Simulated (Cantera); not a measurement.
What does this Cantera script print?

```python
import numpy as np
import cantera as ct

gas_names = """
    O2 F2
""".split()
cond_names = """
    Cu(cr) CuF2(L) CuO(s) Cu2O(s)
""".split()


# ... load() reads the species with a 1 bar reference pressure and builds the phases ...
species = {s.name: s for s in load("nasa_gas.yaml", gas_names) + load("nasa_condensed.yaml", cond_names)}
T = 1350
g = {n: (s.thermo.h(T) - T * s.thermo.s(T)) / (ct.gas_constant * T * np.log(10)) for n, s in species.items()}
valid = cond_names  # the entries whose range holds T


def stable(la, lb):
    # potentials (over RT ln 10) of the two non-metals from log10 p(O2) and log10 p(F2) in bar
    mu = {}
    mu["O"] = (g["O2"] + la) / 2
    mu["F"] = (g["F2"] + lb) / 2
    cost = {}
    for n in valid:
        c = species[n].composition
        cost[n] = (g[n] - sum(c.get(e, 0) * m for e, m in mu.items())) / c["Cu"]
    return min(cost, key=cost.get)


results = []
for lb in [0, -2.4, -4.8, -7.1, -9.5, -11.9, -14.2, -16.6, -19]:
    row = [stable(la, lb) for la in [-24, -22.5, -21.1, -19.6, -18.1, -16.6, -15.2, -13.7, -12.2, -10.8, -9.3, -7.8, -6.4, -4.9, -3.4, -1.9, -0.5, 1]]
    results.append(row)
    print(f"{lb:6.1f}  " + " ".join(f"{valid.index(n):x}" for n in row))
print("key: " + ", ".join(f"{i:x} {n}" for i, n in enumerate(valid)))
```

It prints:

```
   0.0  1 1 1 1 1 1 1 1 1 1 1 1 1 1 1 1 1 1
  -2.4  1 1 1 1 1 1 1 1 1 1 1 1 1 1 1 1 1 1
  -4.8  1 1 1 1 1 1 1 1 1 1 1 1 1 1 1 1 1 1
  -7.1  1 1 1 1 1 1 1 1 1 1 1 1 1 1 1 1 1 1
  -9.5  1 1 1 1 1 1 1 1 1 1 1 1 1 1 1 1 1 1
 -11.9  1 1 1 1 1 1 1 1 1 1 1 1 1 1 1 1 1 2
 -14.2  0 0 0 0 0 0 0 0 0 0 0 0 0 3 3 3 3 2
 -16.6  0 0 0 0 0 0 0 0 0 0 0 0 0 3 3 3 3 2
 -19.0  0 0 0 0 0 0 0 0 0 0 0 0 0 3 3 3 3 2
key: 0 Cu(cr), 1 CuF2(L), 2 CuO(s), 3 Cu2O(s)
```

Standard-state values (1 bar) from the NASA 1993 polynomials, evaluated with Cantera.
